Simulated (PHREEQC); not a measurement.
PHREEQC input (ion-association model, phreeqc.dat):

```
SOLUTION 1
  temp 20
  units mol/kgw
  pH 7 charge
  Cl 0.0025
END
```

Output (species under 1e-12 mol/kgw left out):

```
Initial solution 1.

-----------------------------Solution composition------------------------------

	Elements           Molality       Moles

	Cl                2.500e-03   2.500e-03

----------------------------Description of solution----------------------------

                                       pH  =   2.624      Charge balance
                                       pe  =   4.000
    Specific Conductance (µS/cm,  20°C)  = 911
                        Density (g/cm³)  =   0.99825
                               Volume (L)  =   1.00185
                        Activity of water  =   1.000
                 Ionic strength (mol/kgw)  =   2.500e-03
                       Mass of water (kg)  =   1.000e+00
                 Total alkalinity (eq/kg)  =  -2.500e-03
                       Temperature (°C)  =  20.00
                  Electrical balance (eq)  =   8.623e-13
 Percent error, 100*(Cat-|An|)/(Cat+|An|)  =   0.00
                               Iterations  =   7
                                  Total H  = 1.110149e+02
                                  Total O  = 5.550622e+01

----------------------------Distribution of species----------------------------

                                               Log       Log       Log    mole V
   Species          Molality    Activity  Molality  Activity     Gamma  cm³/mol

   H+              2.500e-03   2.376e-03    -2.602    -2.624    -0.022      0.00
   OH-             3.044e-12   2.881e-12   -11.517   -11.541    -0.024     -4.31
   H2O             5.551e+01   9.999e-01     1.744    -0.000     0.000     18.05
Cl            2.500e-03
   Cl-             2.500e-03   2.367e-03    -2.602    -2.626    -0.024     17.92

------------------------------Saturation indices-------------------------------

  Phase               SI** log IAP   log K(293 K,   1 atm)

  H2(g)           -13.29    -16.38   -3.09  H2
  H2O(g)           -1.63     -0.00    1.63  H2O
  O2(g)           -58.41    -61.27   -2.85  O2

**For a gas, SI = log10(fugacity). Fugacity = pressure * phi / 1 atm.
  For ideal gases, phi = 1.
```

Precipitation was switched off in this run. Rows of some solids may be left out of the saturation table. The pe isn't typed and stays at its default of 4, so the indices of metals, sulfur and redox gases mean little.
